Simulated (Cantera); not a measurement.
A perfectly stirred reactor is fed with 4.32 % C₂H₆, 20.2 % O₂, 75.5 % N₂, at 300000 Pa; it is adiabatic with a 725 K inlet, and is followed from long to short residence time, starting on the burning branch (τ in s: 0.28, 0.11, 0.042, 0.016, 0.0061, 0.0023, 0.00089, 0.00034, 0.00013, 5e-05).

Computed with Cantera and GRI-Mech 3.0 (53 species, 325 reactions).

x: mole fraction; the columns are a selection and need not sum to one.

```csv
τ (s),T (K),x C₂H₆,x O₂,x NO,x H,x CH₂,x CH₃
0.28,2259,2.72e-8,0.0470,0.00497,0.000108,(withheld),9.38e-8
0.11,2261,6.79e-8,0.0476,0.00372,0.000114,(withheld),2.32e-7
0.042,2261,1.73e-7,0.0483,0.00231,0.000126,(withheld),5.72e-7
0.016,2259,4.38e-7,0.0490,0.00127,0.000154,(withheld),1.34e-6
0.0061,2249,1.08e-6,0.0496,0.000677,0.000224,(withheld),2.82e-6
0.0023,2228,2.59e-6,0.0504,0.000374,0.000399,(withheld),5.33e-6
0.00089,2194,5.86e-6,0.0516,0.000212,0.000772,(withheld),9.64e-6
0.00034,2142,1.33e-5,0.0534,0.000117,0.00147,(withheld),1.88e-5
0.00013,2074,3.09e-5,0.0563,6.52e-5,0.00252,(withheld),4.03e-5
5.0e-5,1987,7.99e-5,0.0612,3.49e-5,0.00364,(withheld),9.70e-5
```

Question: Fill in the missing entries.

Answer: 
- 0.28, x CH₂: 6.12e-9
- 0.11, x CH₂: 1.54e-8
- 0.042, x CH₂: 3.94e-8
- 0.016, x CH₂: 9.80e-8
- 0.0061, x CH₂: 2.29e-7
- 0.0023, x CH₂: 4.99e-7
- 0.00089, x CH₂: 9.96e-7
- 0.00034, x CH₂: 1.94e-6
- 0.00013, x CH₂: 3.79e-6
- 5.0e-5, x CH₂: 7.74e-6
